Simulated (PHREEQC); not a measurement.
Na2CO3 is added in steps, without added water, to 1 kg of water holding 0.0043 mol H3PO4 and 0.0012 mol NaF, at 25 °C. Oxygen is held at 0.21 atm. CO2 from the air is kept out. Only these solids could form: Nahcolite, Natron.

Base run: PHREEQC, ion-association model, wateq4f.dat. Each further column changes one thing. The table gives HPO4-2 (mol/kgw).

```csv
Na2CO3 added (mol),base,database phreeqc.dat,Debye-Hückel limiting law,all activity coefficients set to 1,metal-ligand complexes left out
0,1.10e-7,1.10e-7,1.14e-7,___,1.11e-7
0.0009187,2.59e-7,2.59e-7,2.67e-7,2.07e-7,2.60e-7
0.001837,1.51e-6,1.51e-6,1.55e-6,___,1.51e-6
0.003063,0.000489,0.000489,0.000497,0.000440,0.000492
0.003981,0.00105,0.00105,0.00106,0.000958,0.00105
0.0049,0.00164,0.00164,0.00166,0.00154,0.00166
0.005819,0.00226,0.00226,0.00229,___,0.00230
0.006738,0.00290,0.00290,0.00292,___,0.00294
0.007963,0.00373,0.00373,0.00374,___,0.00380
0.008881,0.00413,0.00413,0.00414,0.00406,0.00423
0.0098,0.00418,0.00418,0.00419,0.00410,0.00427
```

What belongs in the gaps?


- 0, all activity coefficients set to 1: 8.73e-8
- 0.001837, all activity coefficients set to 1: 1.22e-6
- 0.005819, all activity coefficients set to 1: 0.00215
- 0.006738, all activity coefficients set to 1: 0.00279
- 0.007963, all activity coefficients set to 1: 0.00365

H3PO4, which wateq4f.dat lacks, is added to it with the constant of phreeqc.dat.  phreeqc.dat and wateq4f.dat share most of their constants, so their agreement is no independent check.
